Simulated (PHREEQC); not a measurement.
0.32 g of hydrous ferric oxide (600 m²/g; 0.2 weak and 0.005 strong sites per Fe, Dzombak-Morel constants, diffuse double layer) in 1 kg of water with 0.005 mol/kgw of an inert sodium salt and 3.6e-06 mol Ag2SO4, at 25 °C; the pH is set by adding NaOH or the inert anion's acid. O2 is buffered at 0.21 atm. CO2 from the air is kept out. Precipitation was switched off in this run.

Base run: PHREEQC, ion-association model, wateq4f.dat. Each further column changes one thing. The table gives Ag sorbed (%).

| pH | base | no electrostatic term (-no_edl) | background salt from 0.005 to 0.0005 mol/kgw | oxide from 0.32 to 1.6 g/kgw | 0.00012 mol/kgw BaCl2 added |
|---|---|---|---|---|---|
| 3 | 0.0 | 0.0 | 0.0 | 0.0 | 0.0 |
| 3.38 | 0.0 | 0.0 | 0.0 | 0.1 | 0.0 |
| 3.75 | 0.1 | 0.0 | 0.1 | 0.3 | 0.1 |
| 4.5 | 0.6 | 0.0 | 0.8 | … | 0.4 |
| 4.88 | 1.6 | 0.0 | 1.8 | 7.4 | 1.1 |
| 5.25 | 3.8 | 0.1 | 4.3 | … | 2.8 |
| 5.62 | 8.6 | 0.3 | 9.3 | 32.3 | 6.4 |
| 6.38 | 33.6 | 7.5 | 34.9 | 73.3 | 27.0 |
| 6.75 | 52.3 | 26.5 | 53.5 | 86.5 | 43.7 |
| 7.12 | 70.2 | 56.8 | 71.1 | … | … |
| 7.5 | 84.0 | 80.8 | 84.6 | 97.3 | 66.8 |
| 8.25 | 96.5 | 96.4 | 96.6 | 99.5 | 58.3 |
| 8.62 | 98.4 | 98.2 | 98.5 | 99.8 | 58.0 |
| 9 | 99.3 | 98.9 | 99.4 | 99.9 | 68.4 |

**Question.** Fill in the missing entries.

**Answer.** 
- 4.5, oxide from 0.32 to 1.6 g/kgw: 2.9
- 5.25, oxide from 0.32 to 1.6 g/kgw: 16.5
- 7.12, oxide from 0.32 to 1.6 g/kgw: 93.8
- 7.12, 0.00012 mol/kgw BaCl2 added: 59.1

The oxide is taken as insoluble; below pH 4 it would dissolve. In at least one series the solution becomes supersaturated in solids that the run did not let form, among them Barite, Cerargyrite.
